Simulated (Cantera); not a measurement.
An adiabatic, constant-volume homogeneous reactor starts with CH4 : O2 : N2 = 1 : 1.54 : 14 (molar parts), at 1675 K and 15000 Torr. Integrator tolerance rtol = 1e-08.

Model: GRI-Mech 3.0 (53 species, 325 reactions), integrated in Cantera. The pressure lies above the range GRI-Mech 3.0 was tuned for (to about 10 atm).

Q: What does this change do: initial temperature 1675 to 1725 K?

A: 
| quantity | before | after |
|---|---|---|
| time of steepest temperature rise | 53.7 µs | 35.3 µs |
| temperature at 0.300 s | 2735 K | 2774 K |
| equilibrium temperature | 2735 K | 2774 K |
| x(CH4) at 0.300 s | 4.84e-12 (gas-phase equilibrium 5.50e-12) | 4.25e-12 (gas-phase equilibrium 4.84e-12) |
| x(O2) at 0.300 s | 0.000181 (gas-phase equilibrium 0.000181) | 0.000245 (gas-phase equilibrium 0.000245) |
| x(HO2) at 0.300 s | 2.95e-7 (gas-phase equilibrium 2.95e-7) | 4.00e-7 (gas-phase equilibrium 4.00e-7) |
| x(H2O) at 0.300 s | 0.0949 (gas-phase equilibrium 0.0949) | 0.0944 (gas-phase equilibrium 0.0944) |
| x(CH2O) at 0.300 s | 9.76e-9 (gas-phase equilibrium 9.76e-9) | 9.76e-9 (gas-phase equilibrium 9.76e-9) |
| x(H2O2) at 0.300 s | 8.29e-8 (gas-phase equilibrium 8.29e-8) | 1.02e-7 (gas-phase equilibrium 1.02e-7) |
